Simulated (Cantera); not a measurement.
Feed: 1 mol Si, 3.4 mol Br2, 0.15 mol N2, at 1200 °C and 1.50 mbar.

These are equilibrium values from Cantera (NASA tables, ideal gas, pure condensed phases), not measurements of a reactor. Candidate condensed phases: Br2, Si, Si3N4; 13 gas species. The tables' values for SiBr3 are old estimates; treat these amounts as uncertain. The numbers say what is thermodynamically allowed, not how fast it happens.

Base state: Br 0.721, SiBr4 0.178, SiBr2 0.0370, N2 0.0349, SiBr3 0.0178, Br2 0.0117 (mole fractions); condensed: gas only.

Q: What changes in the equilibrium state with this change: temperature from 1200 °C to 1175 °C?

A: 
| species | before | after |
|---|---|---|
| Br | 0.721 | 0.705 |
| SiBr4 | 0.178 | 0.210 |
| N2 | 0.0349 | 0.0365 |
| SiBr2 | 0.0370 | 0.0201 |
| SiBr3 | 0.0178 | 0.0136 |
| Br2 | 0.0117 | 0.0148 |
